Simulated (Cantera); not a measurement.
Cantera with NASA thermochemical tables; ideal gases at 1 bar, condensed phases pure. Values are per mole of reaction as written; species without (g) are pure solids or liquids, kept so even where they would boil at 1 bar.

### Question
Between 473 and 873 K, where is each reaction favourable under standard conditions?
- H2O(g) + O(g) + Mg → Mg(OH)2
- Mg(OH)2 → MgO + OH(g) + H(g)

### Answer
- H2O(g) + O(g) + Mg → Mg(OH)2: ΔG° is -781 kJ at 473 K and -657 kJ at 873 K; it stays negative (K > 1). ΔH° is -923 kJ and ΔS° -305 J/K at 873 K.
- Mg(OH)2 → MgO + OH(g) + H(g): ΔG° is 457 kJ at 473 K and 352 kJ at 873 K; it stays positive (K < 1). ΔH° is 578 kJ and ΔS° 259 J/K at 873 K.
